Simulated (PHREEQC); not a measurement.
Ultrapure water in contact with air or piping: speciation

Model water analysis in mg/kgw, 15 °C, pH 6.4, pe 8:

```json
[
 {"constituent": "Na", "mg/kgw": "0.0457"},
 {"constituent": "K", "mg/kgw": "0.0162"},
 {"constituent": "Ca", "mg/kgw": "0.109"},
 {"constituent": "Mg", "mg/kgw": "0.0238"},
 {"constituent": "Cl", "mg/kgw": "0.0989"},
 {"constituent": "S(6) as SO4", "mg/kgw": "0.296"},
 {"constituent": "Alkalinity as HCO3", "mg/kgw": "0.051"},
 {"constituent": "Pb", "mg/kgw": "0.00219"},
 {"constituent": "O(0) (dissolved oxygen)", "mg/kgw": "4.39e-05"},
 {"constituent": "Sr", "mg/kgw": "0.000552"},
 {"constituent": "Si as SiO2", "mg/kgw": "0.000191"},
 {"constituent": "Li", "mg/kgw": "0.000102"}
]
```

Valence states are taken as typed.

Model: ion-association model, phreeqc.dat, run in PHREEQC.

Q: Give the saturation index SI = log(IAP/K) of Pb(OH)2 (Pb(OH)2), SiO2(a) (SiO2), Quartz (SiO2), Chalcedony (SiO2), Anglesite (PbSO4), Cerussite (PbCO3), before anything precipitates. Which could form?

A: Pb(OH)2 -3.71; SiO2(a) -5.70; Quartz -4.37; Chalcedony -4.83; Anglesite -5.68; Cerussite -4.70. All of them are undersaturated.
